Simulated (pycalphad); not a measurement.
All values are pycalphad results on the COST 507 light-alloy database (1999) (1 atm), not direct measurements. The data set is of 1999 and partly superseded. Amounts are mole fractions of atoms.

Problem. Give the equilibrium state of Si-49.91Mn (wt.%) at 850 K.

Solution. MN11SI19, fraction 0.920, with 53.1 Mn wt.%; DIAMOND_A4, fraction 0.080, with no Mn wt.%.

Database names, with the compositions (at.%) that they take in these runs: MN11SI19: Si 63 Mn 37. DIAMOND_A4 is diamond (Si). An entry "none" or "no" means that the model of the phase leaves that element out.
